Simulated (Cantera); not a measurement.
What does this Cantera script print?

```python
import numpy as np
import cantera as ct

gas_names = """
    C CCL CCL2 CCL3 CCL4 CH CHCL CHCL3 CH2 CH2CL2 CH3 CH3CL CH4 C2 C2CL2 C2CL4 C2CL6 C2H C2HCL
    C2H2,acetylene C2H2,vinylidene C2H3,vinyl C2H4 C2H5 C2H6 C3 C3H3,propargyl C3H4,allene C3H4,propyne
    C3H4,cyclo- C3H5,allyl C3H6,propylene C3H6,cyclo- C3H7,n-propyl C3H7,i-propyl C3H8 C4 C4H2
    C4H4,1,3-cyclo- C4H6,butadiene C4H6,2-butyne C4H6,cyclo- C4H8,1-butene C4H8,cis2-buten
    C4H8,tr2-butene C4H8,isobutene C4H8,cyclo- C4H9,n-butyl C4H9,i-butyl C4H9,s-butyl C4H9,t-butyl
    C4H10,isobutane C4H10,n-butane C5 C5H6,1,3cyclo- C5H8,cyclo- C5H10,1-pentene C5H10,cyclo-
    C5H11,pentyl C5H11,t-pentyl C5H12,n-pentane C5H12,i-pentane CH3C(CH3)2CH3 C6H2 C6H5,phenyl C6H6
    C6H10,cyclo- C6H12,1-hexene C6H12,cyclo- C6H13,n-hexyl C7H7,benzyl C7H8 C7H14,1-heptene
    C7H15,n-heptyl C7H16,n-heptane C8H8,styrene C8H10,ethylbenz C8H16,1-octene C8H17,n-octyl
    C8H18,isooctane C8H18,n-octane C9H19,n-nonyl C10H8,naphthale C10H21,n-decyl C12H9,o-bipheny
    C12H10,bipheny CL CL2 H HCL H2 Si SiC SiC2 SiC4H12 SiCL SiCL2 SiCL3 SiCL4 SiH SiHCL3 SiH2 SiH2CL2
    SiH3 SiH3CL SiH4 Si2 Si2C Si3
""".split()
cond_names = """
    C(gr) C6H6(L) C7H8(L) C8H18(L),n-octa Si(cr) Si(L) SiC(b)
""".split()


def load(file, names, dense=False):
    # The tables refer to 1 bar. Condensed volumes are neglected.
    table = {s.name: s for s in ct.Species.list_from_file(file)}
    out = []
    for n in names:
        d = dict(table[n].input_data)
        d["thermo"] = dict(d["thermo"], **{"reference-pressure": 1e5})
        if dense:
            d["equation-of-state"] = {"model": "constant-volume", "density": "1e6 g/cm^3"}
        out.append(ct.Species.from_dict(d))
    return out


gas = ct.Solution(thermo="ideal-gas", species=load("nasa_gas.yaml", gas_names))
cond = {s.name: ct.Solution(thermo="fixed-stoichiometry", species=[s], name=s.name)
        for s in load("nasa_condensed.yaml", cond_names, dense=True)}
atoms = {
    'SiH2Cl2': {'Si': 1, 'H': 2, 'CL': 2},
    'C3H8': {'C': 3, 'H': 8},
    'H2': {'H': 2},
    'HCl': {'H': 1, 'CL': 1},
}
top_T = {'C(gr)': 4500, 'SiC(b)': 3050}  # K; cautious upper limits of use, not melting points


def equilibrate(T, P, feed):
    n = {}
    for name, mol in feed.items():
        for a, k in atoms[name].items():
            n[a] = n.get(a, 0.0) + k * mol
    gas.TPX = T, P, n
    mass = sum(n.values()) * gas.mean_molecular_weight
    gas.equilibrate("TP")
    valid = [c for c in cond.values() if c.min_temp <= T <= top_T.get(c.name, c.max_temp)]
    mix = ct.Mixture([(gas, mass / gas.mean_molecular_weight)] + [(c, 0.0) for c in valid])
    mix.T, mix.P = T, P
    mix.equilibrate("TP", solver="vcs", rtol=1e-11, max_steps=5000)
    return mix


results = []
P = 590  # Pa
for T in [1075, 1175, 1275, 1375, 1475, 1575, 1675, 1775, 1875]:
    for m in [170, 200, 250, 310, 380, 460, 570, 700, 860, 1100, 1300, 1600]:
        feed = {'SiH2Cl2': 1, 'C3H8': 0.12, 'H2': m, 'HCl': 0.099}  # mol
        mix = equilibrate(T, P, feed)
        results.append((T, P, feed, dict(zip(mix.species_names, mix.species_moles))))

for T, P, feed, n in results:
    print(f"{T:7g} {feed['H2']:10.4g}  " + (" + ".join(c for c in cond_names if n.get(c, 0) > 1e-12) or "gas only"))
```

Result:

```
   1075        170  Si(cr) + SiC(b)
   1075        200  Si(cr) + SiC(b)
   1075        250  Si(cr) + SiC(b)
   1075        310  Si(cr) + SiC(b)
   1075        380  Si(cr) + SiC(b)
   1075        460  Si(cr) + SiC(b)
   1075        570  Si(cr) + SiC(b)
   1075        700  Si(cr) + SiC(b)
   1075        860  Si(cr) + SiC(b)
   1075       1100  Si(cr) + SiC(b)
   1075       1300  Si(cr) + SiC(b)
   1075       1600  Si(cr) + SiC(b)
   1175        170  Si(cr) + SiC(b)
   1175        200  Si(cr) + SiC(b)
   1175        250  Si(cr) + SiC(b)
   1175        310  Si(cr) + SiC(b)
   1175        380  Si(cr) + SiC(b)
   1175        460  Si(cr) + SiC(b)
   1175        570  Si(cr) + SiC(b)
   1175        700  Si(cr) + SiC(b)
   1175        860  Si(cr) + SiC(b)
   1175       1100  Si(cr) + SiC(b)
   1175       1300  Si(cr) + SiC(b)
   1175       1600  Si(cr) + SiC(b)
   1275        170  Si(cr) + SiC(b)
   1275        200  Si(cr) + SiC(b)
   1275        250  Si(cr) + SiC(b)
   1275        310  Si(cr) + SiC(b)
   1275        380  Si(cr) + SiC(b)
   1275        460  Si(cr) + SiC(b)
   1275        570  Si(cr) + SiC(b)
   1275        700  Si(cr) + SiC(b)
   1275        860  Si(cr) + SiC(b)
   1275       1100  Si(cr) + SiC(b)
   1275       1300  Si(cr) + SiC(b)
   1275       1600  Si(cr) + SiC(b)
   1375        170  Si(cr) + SiC(b)
   1375        200  Si(cr) + SiC(b)
   1375        250  Si(cr) + SiC(b)
   1375        310  Si(cr) + SiC(b)
   1375        380  Si(cr) + SiC(b)
   1375        460  Si(cr) + SiC(b)
   1375        570  Si(cr) + SiC(b)
   1375        700  Si(cr) + SiC(b)
   1375        860  Si(cr) + SiC(b)
   1375       1100  Si(cr) + SiC(b)
   1375       1300  Si(cr) + SiC(b)
   1375       1600  Si(cr) + SiC(b)
   1475        170  Si(cr) + SiC(b)
   1475        200  Si(cr) + SiC(b)
   1475        250  Si(cr) + SiC(b)
   1475        310  Si(cr) + SiC(b)
   1475        380  Si(cr) + SiC(b)
   1475        460  Si(cr) + SiC(b)
   1475        570  Si(cr) + SiC(b)
   1475        700  Si(cr) + SiC(b)
   1475        860  Si(cr) + SiC(b)
   1475       1100  Si(cr) + SiC(b)
   1475       1300  Si(cr) + SiC(b)
   1475       1600  Si(cr) + SiC(b)
   1575        170  Si(cr) + SiC(b)
   1575        200  Si(cr) + SiC(b)
   1575        250  Si(cr) + SiC(b)
   1575        310  Si(cr) + SiC(b)
   1575        380  Si(cr) + SiC(b)
   1575        460  Si(cr) + SiC(b)
   1575        570  Si(cr) + SiC(b)
   1575        700  Si(cr) + SiC(b)
   1575        860  Si(cr) + SiC(b)
   1575       1100  Si(cr) + SiC(b)
   1575       1300  Si(cr) + SiC(b)
   1575       1600  Si(cr) + SiC(b)
   1675        170  Si(cr) + SiC(b)
   1675        200  Si(cr) + SiC(b)
   1675        250  Si(cr) + SiC(b)
   1675        310  Si(cr) + SiC(b)
   1675        380  Si(cr) + SiC(b)
   1675        460  Si(cr) + SiC(b)
   1675        570  Si(cr) + SiC(b)
   1675        700  Si(cr) + SiC(b)
   1675        860  Si(cr) + SiC(b)
   1675       1100  Si(cr) + SiC(b)
   1675       1300  Si(cr) + SiC(b)
   1675       1600  Si(cr) + SiC(b)
   1775        170  Si(L) + SiC(b)
   1775        200  Si(L) + SiC(b)
   1775        250  Si(L) + SiC(b)
   1775        310  Si(L) + SiC(b)
   1775        380  Si(L) + SiC(b)
   1775        460  Si(L) + SiC(b)
   1775        570  Si(L) + SiC(b)
   1775        700  Si(L) + SiC(b)
   1775        860  Si(L) + SiC(b)
   1775       1100  Si(L) + SiC(b)
   1775       1300  Si(L) + SiC(b)
   1775       1600  SiC(b)
   1875        170  Si(L) + SiC(b)
   1875        200  Si(L) + SiC(b)
   1875        250  Si(L) + SiC(b)
   1875        310  Si(L) + SiC(b)
   1875        380  SiC(b)
   1875        460  SiC(b)
   1875        570  SiC(b)
   1875        700  SiC(b)
   1875        860  SiC(b)
   1875       1100  SiC(b)
   1875       1300  SiC(b)
   1875       1600  SiC(b)
```

Cantera equilibrium calculation (NASA polynomials, part measured and part estimated; ideal gas, pure solids and liquids). Mutual solubility and eutectic melting of coexisting phases are not modelled. The tables' values for SiCl3 are old estimates.
